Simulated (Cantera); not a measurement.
Input: 1 mol Al2O3, 0.94 mol MgO, 8.8 mol O2, equilibrated at 1723 K and 35.0 mbar.

Cantera equilibrium calculation (NASA polynomials, part measured and part estimated; ideal gas, pure solids and liquids). Candidate condensed phases: Al, Al2O3, Mg, MgAl2O4, MgO; 12 gas species. Mutual solubility and eutectic melting of coexisting phases are not modelled. Condensed phases not in the tables: alloys, solid solutions and most ternary compounds. The numbers say what is thermodynamically allowed, not how fast it happens.

Base state: O2 1.000, O 0.000304 (mole fractions); condensed: Al2O3(s) + MgAl2O4(s).

Question: What changes in the equilibrium state with this change: temperature from 1723 K to 2373 K?

Answer: 
```
species            before    after
---------------  --------  -------
O2                  1.000    0.961
O                0.000304   0.0393
Mg                  <1e-9  4.80e-5
MgO                 <1e-9  2.10e-5
Al2O3(s), mol      0.0600        0
MgAl2O4(s), mol     0.940    0.939
Al2O3(l), mol           0   0.0606
```
